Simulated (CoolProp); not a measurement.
The fluid at 298.15 K and 0.0306 MPa is compressed adiabatically to 0.1 MPa with isentropic efficiency 0.8. The same conditions are run with several fluids, on thermodynamics alone (safety and materials aside).

The numbers come from the reference Helmholtz-energy equation of state of each fluid (R11: Jacobsen 1992; vinyl chloride: Thol 2022; 1-butene: Lemmon 2005; C2F6 (R116): Lemmon 2006; normal hydrogen: Leachman 2009) in CoolProp.

```json
[
 {"fluid": "R11", "work (kJ/kg)": "28.0", "final temperature (K)": "346.7", "final density (kg/m³)": "4.86"},
 {"fluid": "vinyl chloride", "work (kJ/kg)": "63.8", "final temperature (K)": "368.0", "final density (kg/m³)": "2.06"},
 {"fluid": "1-butene", "work (kJ/kg)": "68.4", "final temperature (K)": "341.8", "final density (kg/m³)": "2.01"},
 {"fluid": "C2F6 (R116)", "work (kJ/kg)": "27.7", "final temperature (K)": "333.3", "final density (kg/m³)": "5.02"},
 {"fluid": "normal hydrogen", "work (kJ/kg)": "2170", "final temperature (K)": "448.2", "final density (kg/m³)": "0.0541"}
]
```
